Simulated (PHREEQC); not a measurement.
Part of a PHREEQC output (ion-association model, phreeqc.dat) (species under 1e-09 mol/kgw left out):

```
Initial solution 1.

-----------------------------Solution composition------------------------------

	Elements           Molality       Moles

	B                 1.700e-02   1.700e-02
	Cl                2.750e-02   2.750e-02
	Cu(2)             1.400e-01   1.400e-01
	F                 6.800e-02   6.800e-02
	N(5)              2.800e-01   2.800e-01
	Na                2.750e-02   2.750e-02

----------------------------Description of solution----------------------------

                                       pH  =   1.897      Charge balance
                                       pe  =   4.000
    Specific Conductance (µS/cm,  20°C)  = 25641
                        Density (g/cm³)  =   1.02213
                               Volume (L)  =   1.00716
                        Activity of water  =   0.991
                 Ionic strength (mol/kgw)  =   4.596e-01
                       Mass of water (kg)  =   1.000e+00
                 Total alkalinity (eq/kg)  =  -6.800e-02
                       Temperature (°C)  =  20.00
                  Electrical balance (eq)  =   1.858e-13
 Percent error, 100*(Cat-|An|)/(Cat+|An|)  =   0.00
                               Iterations  =  11
                                  Total H  = 1.110398e+02
                                  Total O  = 5.635138e+01

----------------------------Distribution of species----------------------------

                                               Log       Log       Log    mole V
   Species          Molality    Activity  Molality  Activity     Gamma  cm³/mol

   H+              1.651e-02   1.269e-02    -1.782    -1.897    -0.114      0.00
   H2O             5.551e+01   9.913e-01     1.744    -0.004     0.000     18.05
B             1.700e-02
   BF4-            1.471e-02   1.079e-02    -1.832    -1.967    -0.135     (0)
   H3BO3           1.368e-03   1.521e-03    -2.864    -2.818     0.046     38.83
   BF3OH-          7.781e-04   5.707e-04    -3.109    -3.244    -0.135     (0)
   BF2(OH)2-       1.402e-04   1.029e-04    -3.853    -3.988    -0.135     (0)
   BF(OH)3-        2.819e-07   2.068e-07    -6.550    -6.684    -0.135     (0)
Cl            2.750e-02
   Cl-             2.557e-02   1.682e-02    -1.592    -1.774    -0.182     18.48
   CuCl+           1.908e-03   1.256e-03    -2.719    -2.901    -0.182      2.90
   CuCl2           9.659e-06   1.074e-05    -5.015    -4.969     0.046     24.79
Cu(2)         1.400e-01
   Cu+2            1.378e-01   3.559e-02    -0.861    -1.449    -0.588    -25.48
   CuCl+           1.908e-03   1.256e-03    -2.719    -2.901    -0.182      2.90
   CuF+            3.035e-04   2.226e-04    -3.518    -3.652    -0.135     (0)
   CuCl2           9.659e-06   1.074e-05    -5.015    -4.969     0.046     24.79
   CuOH+           4.223e-08   2.780e-08    -7.374    -7.556    -0.182     (0)
F             6.800e-02
   BF4-            1.471e-02   1.079e-02    -1.832    -1.967    -0.135     (0)
   HF              5.641e-03   6.271e-03    -2.249    -2.203     0.046     12.26
   BF3OH-          7.781e-04   5.707e-04    -3.109    -3.244    -0.135     (0)
   F-              5.616e-04   3.602e-04    -3.251    -3.443    -0.193     -0.81
   CuF+            3.035e-04   2.226e-04    -3.518    -3.652    -0.135     (0)
   BF2(OH)2-       1.402e-04   1.029e-04    -3.853    -3.988    -0.135     (0)
   HF2-            1.133e-05   8.310e-06    -4.946    -5.080    -0.135     22.39
   NaF             3.695e-06   4.108e-06    -5.432    -5.386     0.046      7.06
   BF(OH)3-        2.819e-07   2.068e-07    -6.550    -6.684    -0.135     (0)
N(5)          2.800e-01
   NO3-            2.800e-01   1.743e-01    -0.553    -0.759    -0.206     29.63
Na            2.750e-02
   Na+             2.750e-02   1.982e-02    -1.561    -1.703    -0.142     -0.92
   NaF             3.695e-06   4.108e-06    -5.432    -5.386     0.046      7.06

------------------------------Saturation indices-------------------------------

  Phase               SI** log IAP   log K(293 K,   1 atm)

  H2(g)           -11.83    -14.92   -3.09  H2
  H2O(g)           -1.64     -0.00    1.63  H2O
  Halite           -5.04     -3.48    1.57  NaCl
  O2(g)           -61.33    -64.19   -2.85  O2

**For a gas, SI = log10(fugacity). Fugacity = pressure * phi / 1 atm.
  For ideal gases, phi = 1.
```

What share of the B does its main species hold, and what mean charge does dissolved B carry?

BF4- holds 87 % of the B; over all its species the charge per B is -0.92.

Precipitation was switched off in this run. Real BF4- forms and hydrolyses slowly; the run takes it at equilibrium. Rows of some solids may be left out of the saturation table. The pe isn't typed and stays at its default of 4, so the indices of metals, sulfur and redox gases mean little. The printed conductance leaves out ions that have no diffusion coefficient in the database.
